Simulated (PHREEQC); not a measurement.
A solution holds 0.0022 mol MnSO4 and 5.1e-05 mol H3AsO4 per kg of water, at 90 °C. Closed to the air; pH follows from the charge balance.

Equilibrium calculation in PHREEQC: ion-association model, wateq4f.dat.

| quantity | before | after |
|---|---|---|
| pH | 4.53 | 7.26 |
| ionic strength (mol/kgw) | 0.00645 | 0.0100 |
| SO4-2 (mol/kgw) | 0.00159 | 0.00174 |
| HSO4- (mol/kgw) | 1.87e-5 | 3.58e-8 |
| H3AsO4 (mol/kgw) | 4.46e-7 | 2.50e-10 |
| HAsO4-2 (mol/kgw) | 2.00e-7 | 3.55e-5 |

Task: Name the change that produced these shifts.
(A) temperature from 90 to 55 °C
(B) MnSO4 replaced by NiSO4 at the same molality
(C) 0.0034 mol/kgw CO2 added
(D) 0.0043 mol/kgw NaHCO3 added
(E) MnSO4 from 0.0022 to 0.00044 mol/kgw

Result: D, 0.0043 mol/kgw NaHCO3 added

Precipitation was switched off in this run. Some of these states are supersaturated (in Rhodochrosite, for instance). At this temperature some constants are extrapolated from 25 °C, and those without enthalpy data are left unchanged. The database has no arsenate complexes of Mn.
